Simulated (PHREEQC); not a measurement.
PHREEQC input (ion-association model, phreeqc.dat):

```
SOLUTION 1
  temp 25
  units mmol/kgw
  pH 7 charge
  S(6) 95
  Zn 66
  Cl 40.89
  Na 98
END
```

Output (species under 1e-12 mol/kgw left out):

```
Initial solution 1.

-----------------------------Solution composition------------------------------

	Elements           Molality       Moles

	Cl                4.089e-02   4.089e-02
	Na                9.800e-02   9.800e-02
	S(6)              9.500e-02   9.500e-02
	Zn                6.600e-02   6.600e-02

----------------------------Description of solution----------------------------

                                       pH  =   3.516      Charge balance
                                       pe  =   4.000
    Specific Conductance (µS/cm,  25°C)  = 12635
                        Density (g/cm³)  =   1.01292
                               Volume (L)  =   1.00417
                        Activity of water  =   0.996
                 Ionic strength (mol/kgw)  =   2.436e-01
                       Mass of water (kg)  =   1.000e+00
                 Total alkalinity (eq/kg)  =  -8.900e-04
                       Temperature (°C)  =  25.00
                  Electrical balance (eq)  =   5.236e-13
 Percent error, 100*(Cat-|An|)/(Cat+|An|)  =   0.00
                               Iterations  =  10
                                  Total H  = 1.110133e+02
                                  Total O  = 5.588622e+01

----------------------------Distribution of species----------------------------

                                               Log       Log       Log    mole V
   Species          Molality    Activity  Molality  Activity     Gamma  cm³/mol

   H+              3.856e-04   3.046e-04    -3.414    -3.516    -0.102      0.00
   OH-             4.789e-11   3.309e-11   -10.320   -10.480    -0.161     -3.41
   H2O             5.551e+01   9.957e-01     1.744    -0.002     0.000     18.07
Cl            4.089e-02
   Cl-             3.991e-02   2.797e-02    -1.399    -1.553    -0.154     18.50
   ZnCl+           9.405e-04   6.617e-04    -3.027    -3.179    -0.153    -14.51
   ZnCl2           1.833e-05   1.938e-05    -4.737    -4.713     0.024    102.03
   ZnCl3-          8.647e-07   6.084e-07    -6.063    -6.216    -0.153     15.53
   ZnCl4-2         3.069e-08   8.530e-09    -7.513    -8.069    -0.556    147.69
   ZnOHCl          2.516e-08   2.661e-08    -7.599    -7.575     0.024     (0)
Na            9.800e-02
   Na+             9.215e-02   6.807e-02    -1.036    -1.167    -0.132     -0.88
   NaSO4-          5.851e-03   4.296e-03    -2.233    -2.367    -0.134     18.00
S(6)          9.500e-02
   SO4-2           4.633e-02   1.259e-02    -1.334    -1.900    -0.566     16.26
   ZnSO4           2.452e-02   2.594e-02    -1.610    -1.586     0.024     21.71
   Zn(SO4)2-2      8.894e-03   2.655e-03    -2.051    -2.576    -0.525     -9.59
   NaSO4-          5.851e-03   4.296e-03    -2.233    -2.367    -0.134     18.00
   HSO4-           5.045e-04   3.729e-04    -3.297    -3.428    -0.131     40.69
Zn            6.600e-02
   Zn+2            3.162e-02   8.788e-03    -1.500    -2.056    -0.556    -24.43
   ZnSO4           2.452e-02   2.594e-02    -1.610    -1.586     0.024     21.71
   Zn(SO4)2-2      8.894e-03   2.655e-03    -2.051    -2.576    -0.525     -9.59
   ZnCl+           9.405e-04   6.617e-04    -3.027    -3.179    -0.153    -14.51
   ZnCl2           1.833e-05   1.938e-05    -4.737    -4.713     0.024    102.03
   ZnCl3-          8.647e-07   6.084e-07    -6.063    -6.216    -0.153     15.53
   ZnOH+           4.261e-08   3.150e-08    -7.370    -7.502    -0.131     (0)
   ZnCl4-2         3.069e-08   8.530e-09    -7.513    -8.069    -0.556    147.69
   ZnOHCl          2.516e-08   2.661e-08    -7.599    -7.575     0.024     (0)
   Zn(OH)2         1.118e-12   1.182e-12   -11.952   -11.927     0.024     (0)

------------------------------Saturation indices-------------------------------

  Phase               SI** log IAP   log K(298 K,   1 atm)

  H2(g)           -15.08    -18.18   -3.10  H2
  H2O(g)           -1.50     -0.00    1.50  H2O
  Halite           -4.29     -2.72    1.57  NaCl
  O2(g)           -53.13    -56.02   -2.89  O2
  Zn(OH)2(e)       -6.53      4.97   11.50  Zn(OH)2

**For a gas, SI = log10(fugacity). Fugacity = pressure * phi / 1 atm.
  For ideal gases, phi = 1.
```

Precipitation was switched off in this run. Rows of some solids may be left out of the saturation table. The pe isn't typed and stays at its default of 4, so the indices of metals, sulfur and redox gases mean little. The printed conductance leaves out ions that have no diffusion coefficient in the database.
